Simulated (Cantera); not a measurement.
Cantera with NASA thermochemical tables; ideal gases at 1 bar, condensed phases pure. Values are per mole of reaction as written; species without (g) are pure solids or liquids, kept so even where they would boil at 1 bar.

Problem. Between 400 and 1300 K, where is each reaction favourable under standard conditions?
- HCl(g) + TiCl2 = H(g) + TiCl3(g)

Solution. 
- HCl(g) + TiCl2 = H(g) + TiCl3(g): ΔG° is 224 kJ at 400 K and 86 kJ at 1300 K; it stays positive (K < 1). ΔH° is 278 kJ and ΔS° 147 J/K at 1300 K.
